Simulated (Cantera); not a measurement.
Stirred combustor or abatement burner

A perfectly stirred reactor is fed with 4.05 % C2H4, 12.1 % O2, 83.8 % N2, equivalence ratio 1.0, at 0.987 atm; it is adiabatic with a 475 K inlet, and is followed from long to short residence time, starting on the burning branch (τ in s: 0.25, 0.099, 0.04, 0.016, 0.0066, 0.0027, 0.0011, 0.00044, 0.00018, 7.2e-05, 2.9e-05, 1.2e-05, 4.8e-06).

Detailed kinetics in Cantera: GRI-Mech 3.0 (53 species, 325 reactions). GRI-Mech 3.0 was tuned for natural gas; its chemistry of ethylene as a main component is partial and can be far from experiment.

```csv
τ (s),T (K),x C2H4,x O2,x C2H2,x N2O,x OH,x CO2,x CO
0.25,1903,2.05e-6,0.00335,3.07e-6,1.04e-7,0.00108,0.0747,0.00593
0.099,1885,3.67e-6,0.00436,4.33e-6,1.14e-7,0.00137,0.0729,0.00761
0.040,1860,6.39e-6,0.00560,6.02e-6,1.17e-7,0.00172,0.0707,0.00965
0.016,1829,1.13e-5,0.00713,8.52e-6,1.16e-7,0.00210,0.0681,0.0121
0.0066,1792,2.00e-5,0.00886,1.24e-5,1.12e-7,0.00247,0.0652,0.0147
0.0027,1747,3.73e-5,0.0109,1.90e-5,1.07e-7,0.00278,0.0619,0.0177
0.0011,1695,7.56e-5,0.0133,3.19e-5,1.02e-7,0.00296,0.0579,0.0212
0.00044,1630,0.000179,0.0170,6.19e-5,9.67e-8,0.00287,0.0519,0.0265
0.00018,1523,0.000661,0.0258,0.000174,8.10e-8,0.00209,0.0386,0.0378
7.2e-5,475,0.0405,0.121,<1e-12,<1e-12,<1e-12,<1e-12,<1e-12
2.9e-5,475,0.0405,0.121,<1e-12,<1e-12,<1e-12,<1e-12,<1e-12
1.2e-5,475,0.0405,0.121,<1e-12,<1e-12,<1e-12,<1e-12,<1e-12
4.8e-6,475,0.0405,0.121,<1e-12,<1e-12,<1e-12,<1e-12,<1e-12
```
x: mole fraction; the columns are a selection and need not sum to one.
